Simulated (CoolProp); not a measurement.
A single-stage vapour-compression cycle with the fluid: evaporating at 298.15 K (dew point), condensing at 339.15 K (bubble point), superheat 8 K, subcooling 5 K, compressor efficiency 0.85, no pressure losses. The same conditions are run with several fluids, on thermodynamics alone (safety and materials aside).

Model: reference Helmholtz-energy equation of state of each fluid (fluoroethane (R161): Wu 2012; isopentane: Lemmon 2006; chlorine: Thol 2021; propyne: Polt 1992; diethyl ether: Thol 2014; CH2F2 (R32): Tillner-Roth 1997), in CoolProp. The equations of Platzer and Polt are older, rougher fits.

```tsv
fluid	cooling COP	pressure ratio	discharge temperature (K)	refrigerating effect (kJ/kg)	volumetric capacity (kJ/m³)
fluoroethane (R161)	4.94	2.67	363.5	264	5420
isopentane	5.38	3.50	339.7	274	[?]
chlorine	5.20	2.64	400.5	215	5160
propyne	5.31	2.84	363.5	[?]	3960
diethyl ether	[?]	3.85	342.5	293	[?]
CH2F2 (R32)	4.38	[?]	379.5	206	9100
```

Problem. Some entries are withheld; supply them.

Solution. 
- isopentane, volumetric capacity (kJ/m³): 739
- propyne, refrigerating effect (kJ/kg): 389
- diethyl ether, cooling COP: 5.43
- diethyl ether, volumetric capacity (kJ/m³): 632
- CH2F2 (R32), pressure ratio: 2.65
